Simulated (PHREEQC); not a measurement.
PHREEQC input (ion-association model, phreeqc.dat):

```
SOLUTION 1
  temp 25
  units mmol/kgw
  pH 7 charge
  Si 1.48
  Na 2.96
END
```

Output (species under 1e-12 mol/kgw left out):

```
Initial solution 1.

-----------------------------Solution composition------------------------------

	Elements           Molality       Moles

	Na                2.960e-03   2.960e-03
	Si                1.480e-03   1.480e-03

----------------------------Description of solution----------------------------

                                       pH  =  11.152      Charge balance
                                       pe  =   4.000
    Specific Conductance (µS/cm,  25°C)  = 431
                        Density (g/cm³)  =   0.99725
                               Volume (L)  =   1.00300
                        Activity of water  =   1.000
                 Ionic strength (mol/kgw)  =   2.976e-03
                       Mass of water (kg)  =   1.000e+00
                 Total alkalinity (eq/kg)  =   2.960e-03
                       Temperature (°C)  =  25.00
                  Electrical balance (eq)  =  -1.344e-17
 Percent error, 100*(Cat-|An|)/(Cat+|An|)  =  -0.00
                               Iterations  =   8
                                  Total H  = 1.110184e+02
                                  Total O  = 5.551366e+01

----------------------------Distribution of species----------------------------

                                               Log       Log       Log    mole V
   Species          Molality    Activity  Molality  Activity     Gamma  cm³/mol

   OH-             1.527e-03   1.438e-03    -2.816    -2.842    -0.026     -4.08
   H+              7.440e-12   7.040e-12   -11.128   -11.152    -0.024      0.00
   H2O             5.551e+01   9.999e-01     1.744    -0.000     0.000     18.07
Na            2.960e-03
   Na+             2.960e-03   2.790e-03    -2.529    -2.554    -0.026     -1.44
Si            1.480e-03
   H3SiO4-         1.401e-03   1.320e-03    -2.854    -2.880    -0.026     28.00
   H4SiO4          6.296e-05   6.301e-05    -4.201    -4.201     0.000     52.08
   H2SiO4-2        1.611e-05   1.275e-05    -4.793    -4.894    -0.101     (0)

------------------------------Saturation indices-------------------------------

  Phase               SI** log IAP   log K(298 K,   1 atm)

  Chalcedony       -0.65     -4.20   -3.55  SiO2
  H2(g)           -30.35    -33.45   -3.10  H2
  H2O(g)           -1.50     -0.00    1.50  H2O
  O2(g)           -22.58    -25.47   -2.89  O2
  Quartz           -0.22     -4.20   -3.98  SiO2
  SiO2(a)          -1.49     -4.20   -2.71  SiO2

**For a gas, SI = log10(fugacity). Fugacity = pressure * phi / 1 atm.
  For ideal gases, phi = 1.
```

Precipitation was switched off in this run. Rows of some solids may be left out of the saturation table. The pe isn't typed and stays at its default of 4, so the indices of metals, sulfur and redox gases mean little. The printed conductance leaves out ions that have no diffusion coefficient in the database.
